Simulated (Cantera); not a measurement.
Dilute partial oxidation

A perfectly stirred reactor is fed with 1.26 % C₂H₄, 1.94 % O₂, 96.8 % N₂, equivalence ratio 1.9, at 0.987 atm; it is held at 1425 K, and followed from long to short residence time.

Cantera simulation using GRI-Mech 3.0 (53 species, 325 reactions); the numbers are that mechanism's predictions, not measurements. GRI-Mech 3.0 was tuned for natural gas; its chemistry of ethylene as a main component is partial and can be far from experiment. The temperature is held fixed by assumption; the heat of reaction is taken as removed at once.

```
τ (s)     x C₂H₄      x O₂     x CH₄     x N₂O   x C₂H₂
------  --------  --------  --------  --------  -------
11       4.54e-5  0.000101  0.000736  2.00e-10  0.00246
2.5      7.99e-5  0.000203  0.000613  4.54e-10  0.00262
0.54    0.000144  0.000393  0.000517  9.90e-10  0.00262
0.12    0.000257  0.000731  0.000463   2.23e-9  0.00250
0.027   0.000461   0.00134  0.000450   4.64e-9  0.00228
0.0059  0.000854   0.00247  0.000470   7.21e-9  0.00205
0.0013   0.00172   0.00473  0.000512   7.61e-9  0.00192
```
x: mole fraction; the columns are a selection and need not sum to one.
